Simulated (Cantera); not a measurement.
Standard-state values (1 bar) from the NASA 1993 polynomials, evaluated with Cantera. Values are per mole of reaction as written; species without (g) are pure solids or liquids, kept so even where they would boil at 1 bar.

Between 2075 and 2275 K, where is each reaction favourable under standard conditions?
- 3 MgF2 + 2 NH3(g) → 2 NF3(g) + 3 H2(g) + 3 Mg(g)


- 3 MgF2 + 2 NH3(g) → 2 NF3(g) + 3 H2(g) + 3 Mg(g): ΔG° is 2095 kJ at 2075 K and 1973 kJ at 2275 K; it stays positive (K < 1). ΔH° is 3357 kJ and ΔS° 608 J/K at 2275 K.
